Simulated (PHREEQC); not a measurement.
Part of a PHREEQC output (ion-association model, wateq4f.dat) (species under 1e-09 mol/kgw left out):

```
Initial solution 1.

-----------------------------Solution composition------------------------------

	Elements           Molality       Moles

	Br                7.900e-05   7.900e-05
	Cl                5.100e-04   5.100e-04
	Cu(2)             3.100e-04   3.100e-04
	K                 5.100e-04   5.100e-04
	S(6)              3.100e-04   3.100e-04

----------------------------Description of solution----------------------------

                                       pH  =   4.130      Charge balance
                                       pe  =   4.000
                        Activity of water  =   1.000
                 Ionic strength (mol/kgw)  =   1.776e-03
                       Mass of water (kg)  =   1.000e+00
                 Total alkalinity (eq/kg)  =  -7.900e-05
                       Temperature (°C)  =  18.00
                  Electrical balance (eq)  =   9.521e-12
 Percent error, 100*(Cat-|An|)/(Cat+|An|)  =   0.00
                               Iterations  =   9
                                  Total H  = 1.110125e+02
                                  Total O  = 5.550746e+01

----------------------------Distribution of species----------------------------

                                               Log       Log       Log    mole V
   Species          Molality    Activity  Molality  Activity     Gamma  cm³/mol

   H+              7.744e-05   7.414e-05    -4.111    -4.130    -0.019      0.00
   H2O             5.551e+01   1.000e+00     1.744    -0.000     0.000     18.04
Br            7.900e-05
   Br-             7.900e-05   7.542e-05    -4.102    -4.122    -0.020     (0)
Cl            5.100e-04
   Cl-             5.098e-04   4.865e-04    -3.293    -3.313    -0.020     (0)
   CuCl+           2.401e-07   2.292e-07    -6.620    -6.640    -0.020     (0)
Cu(2)         3.100e-04
   Cu+2            2.978e-04   2.486e-04    -3.526    -3.605    -0.078     (0)
   CuSO4           1.189e-05   1.189e-05    -4.925    -4.925     0.000     (0)
   CuCl+           2.401e-07   2.292e-07    -6.620    -6.640    -0.020     (0)
   CuOH+           3.512e-08   3.353e-08    -7.454    -7.475    -0.020     (0)
K             5.100e-04
   K+              5.092e-04   4.860e-04    -3.293    -3.313    -0.020     (0)
   KSO4-           7.766e-07   7.420e-07    -6.110    -6.130    -0.020     (0)
S(6)          3.100e-04
   SO4-2           2.957e-04   2.462e-04    -3.529    -3.609    -0.080     (0)
   CuSO4           1.189e-05   1.189e-05    -4.925    -4.925     0.000     (0)
   HSO4-           1.602e-06   1.530e-06    -5.795    -5.815    -0.020     (0)
   KSO4-           7.766e-07   7.420e-07    -6.110    -6.130    -0.020     (0)

------------------------------Saturation indices-------------------------------

  Phase               SI** log IAP   log K(291 K,   1 atm)

  Antlerite        -6.19      2.10    8.29  Cu3(OH)4SO4
  Atacamite        -5.80      1.87    7.67  Cu2(OH)3Cl
  Brochantite      -8.59      6.75   15.34  Cu4(OH)6SO4
  Chalcanthite     -4.55     -7.21   -2.67  CuSO4:5H2O
  Cu(OH)2          -4.25      4.66    8.91  Cu(OH)2
  CuOCuSO4        -14.71     -2.56   12.16  CuO:CuSO4
  CuSO4           -10.54     -7.21    3.33  CuSO4
  H2(g)           -16.26    -19.38   -3.12  H2
  H2O(g)           -1.70     -0.00    1.70  H2O
  Langite         -10.74      6.75   17.49  Cu4(OH)6SO4:H2O
  Melanothallite  -14.18    -10.23    3.95  CuCl2
  O2(g)           -53.10    -55.94   -2.84  O2
  Tenorite         -3.23      4.66    7.89  CuO

**For a gas, SI = log10(fugacity). Fugacity = pressure * phi / 1 atm.
  For ideal gases, phi = 1.
```

Task: What share of the S does its main species hold, and what mean charge does dissolved S carry?

Result: SO4-2 holds 95 % of the S; over all its species the charge per S is -1.92.

Precipitation was switched off in this run. Rows of some solids may be left out of the saturation table. The pe isn't typed and stays at its default of 4, so the indices of metals, sulfur and redox gases mean little. Solids whose constants lack an enthalpy keep their 25 °C log K in the table.
